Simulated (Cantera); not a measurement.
Charge: 1 mol CHF3, 0.023 mol HCl, equilibrated at 0.133 bar.

Points: T (K) = 1975, 2075, 2175, 2275, 2375, 2475, 2575, 2675.

Cantera's Mixture.equilibrate('TP', solver="vcs", rtol=1e-11, max_steps=5000) on the NASA tables stopped like this:

```
687e-01  CF2 5.979e-02  F 1.710e-02  CL 1.358e-02  CF3 5.312e-03
   condensed (mol): C(gr) 0.4619
T = 2275 K  P = 13332.2 Pa  gas = 1.678 mol
   x: HF 6.094e-01  CF4 2.263e-01  CF2 1.066e-01  F 3.541e-02  CL 1.325e-02  CF3 8.044e-03
   condensed (mol): C(gr) 0.4269
T = 2375 K  P = 13332.2 Pa  gas = 1.786 mol
   x: HF 5.725e-01  CF2 1.684e-01  CF4 1.676e-01  F 6.656e-02  CL 1.258e-02  CF3 1.056e-02  CF 1.448e-03
   condensed (mol): C(gr) 0.3782
T = 2475 K  P = 13332.2 Pa  gas = 1.937 mol
   x: HF 5.280e-01  CF2 2.298e-01  F 1.127e-01  CF4 1.026e-01  CL 1.167e-02  CF3 1.153e-02  CF 3.405e-03
   condensed (mol): C(gr) 0.3271
ERROR: FAILURE its = 5001!

*******************************************************************************
CanteraError thrown by MultiPhase::equilibrate:
VCS solver failed. Return code: -1
*******************************************************************************
```

Problem. What got this run through?

Solution. Several could match; the one computed here: The failure is numerical, not chemical. The same input converged with solver="gibbs", rtol=1e-10, max_steps=50000, and the result passed a check of the equilibrium conditions:
```
T = 1975 K  P = 13332.2 Pa  gas = 1.553 mol
   x: HF 6.573e-01  CF4 3.095e-01  CF2 1.377e-02  CL 1.304e-02  F 3.000e-03  CF3 1.680e-03  HCL 1.418e-03
   condensed (mol): C(gr) 0.4949
T = 2075 K  P = 13332.2 Pa  gas = 1.573 mol
   x: HF 6.495e-01  CF4 2.950e-01  CF2 3.015e-02  CL 1.352e-02  F 7.517e-03  CF3 3.134e-03
   condensed (mol): C(gr) 0.4833
T = 2175 K  P = 13332.2 Pa  gas = 1.611 mol
   x: HF 6.346e-01  CF4 2.687e-01  CF2 5.979e-02  F 1.710e-02  CL 1.358e-02  CF3 5.312e-03
   condensed (mol): C(gr) 0.4619
T = 2275 K  P = 13332.2 Pa  gas = 1.678 mol
   x: HF 6.094e-01  CF4 2.263e-01  CF2 1.066e-01  F 3.541e-02  CL 1.325e-02  CF3 8.044e-03
   condensed (mol): C(gr) 0.4269
T = 2375 K  P = 13332.2 Pa  gas = 1.786 mol
   x: HF 5.725e-01  CF2 1.684e-01  CF4 1.676e-01  F 6.656e-02  CL 1.258e-02  CF3 1.056e-02  CF 1.448e-03
   condensed (mol): C(gr) 0.3782
T = 2475 K  P = 13332.2 Pa  gas = 1.937 mol
   x: HF 5.280e-01  CF2 2.298e-01  F 1.127e-01  CF4 1.026e-01  CL 1.167e-02  CF3 1.153e-02  CF 3.405e-03
   condensed (mol): C(gr) 0.3271
T = 2575 K  P = 13332.2 Pa  gas = 2.107 mol
   x: HF 4.854e-01  CF2 2.660e-01  F 1.709e-01  CF4 4.946e-02  CL 1.077e-02  CF3 1.015e-02  CF 6.981e-03
   condensed (mol): C(gr) 0.2988
T = 2675 K  P = 13332.2 Pa  gas = 2.263 mol
   x: HF 4.519e-01  CF2 2.644e-01  F 2.343e-01  CF4 1.902e-02  CF 1.263e-02  CL 1.005e-02  CF3 7.307e-03
   condensed (mol): C(gr) 0.3129
```

The gas is ideal and each condensed phase is pure. The tables' values for C2F4 are old estimates; treat these amounts as uncertain. Gases not in the tables: C2F6 and larger saturated fluorocarbons.
